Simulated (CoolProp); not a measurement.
A single-stage vapour-compression cycle with the fluid: evaporating at 215.15 K (dew point), condensing at 262.15 K (bubble point), superheat 10 K, subcooling 2 K, compressor efficiency 0.85, no pressure losses. The same conditions are run with several fluids, on thermodynamics alone (safety and materials aside).

Values from CoolProp's reference Helmholtz-energy equation of state of each fluid (R404A: Lemmon 2003; CH2F2 (R32): Tillner-Roth 1997; R115: Lemmon 2016; CHF3 (R23): Penoncello 2003; R1234yf: Lemmon 2022; hydrogen sulfide: Lemmon 2006). Blends and air are pseudo-pure fits.

```csv
fluid,cooling COP,pressure ratio,discharge temperature (K),refrigerating effect (kJ/kg),volumetric capacity (kJ/m³)
R404A,3.12,?,295.2,158,448
CH2F2 (R32),3.10,7.76,356.7,324,671
R115,3.15,?,276.8,95.8,323
CHF3 (R23),2.91,5.37,318.1,163,2240
R1234yf,3.24,9.01,286.0,148,217
hydrogen sulfide,3.10,6.48,?,463,980
```

Question: Complete the blanks.

Answer: 
- R404A, pressure ratio: 7.99
- R115, pressure ratio: 7.64
- hydrogen sulfide, discharge temperature (K): 378.1
